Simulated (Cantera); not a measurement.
Feed: 1 mol Si, a varied amount of N2O, 710 mol H2, equilibrated at 750 Torr.

Method: chemical equilibrium by Gibbs-energy minimisation in Cantera with the NASA 1993 tables (ideal gas, pure condensed phases). Candidate condensed phases: H2O, Si, SiO2, Si2N2O, Si3N4; 35 gas species. Mutual solubility and eutectic melting of coexisting phases are not modelled. The tables hold silica as quartz up to 1696 K and as liquid above; real silica turns to tridymite and cristobalite and melts near 1996 K. Rates play no part.

Task: What condenses at these points (T in K, n(N2O) in mol): (1350, 0.44); (1875, 0.74); (1650, 0.13); (1650, 0.74); (1800, 2); (1500, 1.1); (1725, 1.7); (1275, 0.44)?

Result: 
| T (K) | n(N2O) in mol | condensed phases | Si condensed (%) |
|---|---|---|---|
| 1350 | 0.44 | Si + Si2N2O | 99.9 |
| 1875 | 0.74 | Si | 21.2 |
| 1650 | 0.13 | Si + Si2N2O | 90.2 |
| 1650 | 0.74 | Si2N2O | 56.7 |
| 1800 | 2 | gas only | 0.0 |
| 1500 | 1.1 | SiO2 + Si2N2O | 98.5 |
| 1725 | 1.7 | SiO2 | 33.8 |
| 1275 | 0.44 | Si + Si2N2O | 99.9 |
